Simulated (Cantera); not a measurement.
## Premixed flame

A freely propagating, adiabatic, planar premixed flame of CH4 : O2 : N2 = 1 : 1.54 : 5.78 (molar parts), equivalence ratio 1.3, unburnt at 698 K and 101000 Pa; mixture-averaged transport, grid criteria slope 0.08 and curve 0.16, no radiation.

Model: GRI-Mech 3.0 (53 species, 325 reactions), integrated in Cantera. Burning velocities carry a grid error of a few per cent, more on coarse grids.

```
z (mm)   T (K)  u (m/s)     x CH4      x O2    x C2H4   x H2O2    x CH2O      x NO
-------  -----  -------  --------  --------  --------  -------  --------  --------
-1.01      698     1.43     0.120     0.185   6.56e-8  1.01e-8   2.59e-7     <1e-8
-0.673     701     1.44     0.119     0.184   1.07e-6  1.19e-7   4.00e-6   1.75e-8
-0.505     714     1.48     0.117     0.182   7.36e-6  6.00e-7   2.53e-5   9.61e-8
-0.336     796     1.67     0.110     0.175   7.83e-5  3.26e-6  0.000205   7.86e-7
-0.168    1210     2.59    0.0751     0.137  0.000751  8.99e-6   0.00105   6.19e-6
-0.0841   1600     3.48    0.0404    0.0928   0.00143  4.59e-6   0.00125   1.40e-5
0         1949     4.28    0.0110    0.0457  0.000826  1.76e-6  0.000692   2.83e-5
0.0841    2118     4.67   0.00139    0.0179   8.95e-5  3.62e-7  0.000190   5.02e-5
0.168     2166     4.76  0.000118   0.00738   2.82e-6  1.25e-7   2.68e-5   7.13e-5
0.336     2190     4.80   8.41e-7   0.00279     <1e-8  8.72e-8   2.69e-7   9.26e-5
0.673     2214     4.84     <1e-8   0.00188     <1e-8  7.26e-8     <1e-8  0.000104
1.35      2244     4.89     <1e-8   0.00135     <1e-8  5.78e-8     <1e-8  0.000111
2.69      2277     4.96     <1e-8  0.000830     <1e-8  4.13e-8     <1e-8  0.000119
```
x: mole fraction of selected species; z is measured from the peak of heat release.

```json
{
  "laminar_burning_velocity": "143 cm/s",
  "thermal_thickness": "0.336 mm",
  "peak x(C2H4)": "0.00145",
  "peak x(H2O2)": "9.00e-6",
  "peak x(CH2O)": "0.00128",
  "grid_points": "141"
}
```
